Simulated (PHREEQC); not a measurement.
Dissolve 0.002 mol/kgw AlCl3 at 25 °C. Closed to the air; pH follows from the charge balance.

The numbers come from PHREEQC with the ion-association model, phreeqc.dat.

Question: Give the saturation index SI = log(IAP/K) of Al(OH)3(a) (Al(OH)3), Gibbsite (Al(OH)3), before anything precipitates. Which could form?

Answer: Al(OH)3(a) -2.02; Gibbsite +0.67. Supersaturated: Gibbsite. (pH 3.96.)
